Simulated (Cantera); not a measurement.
Reactions in the system Cl-H-N

Cantera with NASA thermochemical tables; ideal gases at 1 bar, condensed phases pure. Values are per mole of reaction as written; species without (g) are pure solids or liquids, kept so even where they would boil at 1 bar.

Cl2(g) + 2 N(g) + 8 H(g) → 2 NH4Cl

```json
[
 {"T (K)": "300", "ΔH° (kJ)": "-3318.6", "ΔS° (J/K)": "-1257.9", "ΔG° (kJ)": "-2941.2", "log10 K": "512.10"},
 {"T (K)": "375", "ΔH° (kJ)": "-3322.8", "ΔS° (J/K)": "-1270.6", "ΔG° (kJ)": "-2846.3", "log10 K": "396.46"},
 {"T (K)": "425", "ΔH° (kJ)": "-3324.7", "ΔS° (J/K)": "-1275.3", "ΔG° (kJ)": "-2782.7", "log10 K": "342.00"},
 {"T (K)": "475", "ΔH° (kJ)": "-3318.8", "ΔS° (J/K)": "-1262.4", "ΔG° (kJ)": "-2719.1", "log10 K": "299.01"},
 {"T (K)": "525", "ΔH° (kJ)": "-3321.9", "ΔS° (J/K)": "-1268.7", "ΔG° (kJ)": "-2655.8", "log10 K": "264.24"},
 {"T (K)": "575", "ΔH° (kJ)": "-3324.5", "ΔS° (J/K)": "-1273.5", "ΔG° (kJ)": "-2592.3", "log10 K": "235.49"},
 {"T (K)": "625", "ΔH° (kJ)": "-3326.6", "ΔS° (J/K)": "-1276.9", "ΔG° (kJ)": "-2528.5", "log10 K": "211.32"},
 {"T (K)": "675", "ΔH° (kJ)": "-3328.1", "ΔS° (J/K)": "-1279.2", "ΔG° (kJ)": "-2464.6", "log10 K": "190.72"},
 {"T (K)": "725", "ΔH° (kJ)": "-3329.0", "ΔS° (J/K)": "-1280.6", "ΔG° (kJ)": "-2400.6", "log10 K": "172.96"},
 {"T (K)": "775", "ΔH° (kJ)": "-3329.4", "ΔS° (J/K)": "-1281.1", "ΔG° (kJ)": "-2336.6", "log10 K": "157.48"}
]
```
